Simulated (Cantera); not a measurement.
A Cantera script and its output.

```python
import numpy as np
import cantera as ct

gas = ct.Solution("gri30.yaml")


def delay(T, t_max=10):
    gas.TPX = T, 101325, {'C2H4': 1, 'O2': 2.31, 'N2': 8.68}
    reactor = ct.IdealGasReactor(gas, clone=False)
    net = ct.ReactorNet([reactor])
    net.rtol, net.atol = 1e-8, 1e-16
    while net.time < t_max:
        t_old, T_old = net.time, reactor.T
        net.step()
        if reactor.T > T + 400:  # ignition: a rise of 400 K
            return t_old + (T + 400 - T_old) / (reactor.T - T_old) * (net.time - t_old)
    return np.nan


taus = []
for T in [1173, 1273, 1373, 1473, 1573, 1673, 1773, 1873, 1973, 2073]:
    taus.append(delay(T))
    print(f"T0 = {T:6g} K   tau = {taus[-1]:.4e} s")
```

Result:

```
T0 =   1173 K   tau = 9.4792e-04 s
T0 =   1273 K   tau = 1.3270e-04 s
T0 =   1373 K   tau = 5.4892e-05 s
T0 =   1473 K   tau = 3.1465e-05 s
T0 =   1573 K   tau = 2.0703e-05 s
T0 =   1673 K   tau = 1.4727e-05 s
T0 =   1773 K   tau = 1.1016e-05 s
T0 =   1873 K   tau = 8.5262e-06 s
T0 =   1973 K   tau = 6.7594e-06 s
T0 =   2073 K   tau = 5.4532e-06 s
```

Model: GRI-Mech 3.0 (53 species, 325 reactions), integrated in Cantera. GRI-Mech 3.0 was tuned for natural gas; its chemistry of ethylene as a main component is partial and can be far from experiment. Where the delays flatten at high temperature, the 400 K rule measures the pace of heat release, not the induction time.
